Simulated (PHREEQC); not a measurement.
PHREEQC input (ion-association model, phreeqc.dat):

```
SOLUTION 1
  temp 25
  units mol/kgw
  pH 7 charge
  Cl 0.01
  S(6) 0.06
  K 0.12
  Si 0.00079
END
```

Output (species under 1e-10 mol/kgw left out):

```
Initial solution 1.

-----------------------------Solution composition------------------------------

	Elements           Molality       Moles

	Cl                1.000e-02   1.000e-02
	K                 1.200e-01   1.200e-01
	S(6)              6.000e-02   6.000e-02
	Si                7.900e-04   7.900e-04

----------------------------Description of solution----------------------------

                                       pH  =   2.482      Charge balance
                                       pe  =   4.000
    Specific Conductance (µS/cm,  25°C)  = 13294
                        Density (g/cm³)  =   1.00536
                               Volume (L)  =   1.00550
                        Activity of water  =   0.997
                 Ionic strength (mol/kgw)  =   1.575e-01
                       Mass of water (kg)  =   1.000e+00
                 Total alkalinity (eq/kg)  =  -1.000e-02
                       Temperature (°C)  =  25.00
                  Electrical balance (eq)  =  -1.129e-13
 Percent error, 100*(Cat-|An|)/(Cat+|An|)  =  -0.00
                               Iterations  =   8
                                  Total H  = 1.110256e+02
                                  Total O  = 5.574938e+01

----------------------------Distribution of species----------------------------

                                               Log       Log       Log    mole V
   Species          Molality    Activity  Molality  Activity     Gamma  cm³/mol

   H+              4.089e-03   3.299e-03    -2.388    -2.482    -0.093      0.00
   H2O             5.551e+01   9.969e-01     1.744    -0.001     0.000     18.07
Cl            1.000e-02
   Cl-             1.000e-02   7.333e-03    -2.000    -2.135    -0.135     18.41
K             1.200e-01
   K+              1.097e-01   8.007e-02    -0.960    -1.097    -0.137      9.30
   KSO4-           1.032e-02   7.851e-03    -1.986    -2.105    -0.119     34.45
S(6)          6.000e-02
   SO4-2           4.377e-02   1.395e-02    -1.359    -1.855    -0.496     15.89
   KSO4-           1.032e-02   7.851e-03    -1.986    -2.105    -0.119     34.45
   HSO4-           5.911e-03   4.476e-03    -2.228    -2.349    -0.121     40.61
Si            7.900e-04
   H4SiO4          7.900e-04   8.192e-04    -3.102    -3.087     0.016     52.08

------------------------------Saturation indices-------------------------------

  Phase               SI** log IAP   log K(298 K,   1 atm)

  Chalcedony        0.47     -3.08   -3.55  SiO2
  H2(g)           -13.01    -16.11   -3.10  H2
  H2O(g)           -1.50     -0.00    1.50  H2O
  O2(g)           -57.26    -60.16   -2.89  O2
  Quartz            0.90     -3.08   -3.98  SiO2
  SiO2(a)          -0.37     -3.08   -2.71  SiO2
  Sylvite          -4.13     -3.23    0.90  KCl

**For a gas, SI = log10(fugacity). Fugacity = pressure * phi / 1 atm.
  For ideal gases, phi = 1.
```

This is a speciation only: nothing precipitates in the calculation. Saturation is exceeded, for instance for Quartz (slow to form), Chalcedony (slow to form); the values hold only as long as no solid forms. Complexes and solids missing from the database can't appear. Rows of some solids may be left out of the saturation table. The pe isn't typed and stays at its default of 4, so the indices of metals, sulfur and redox gases mean little.
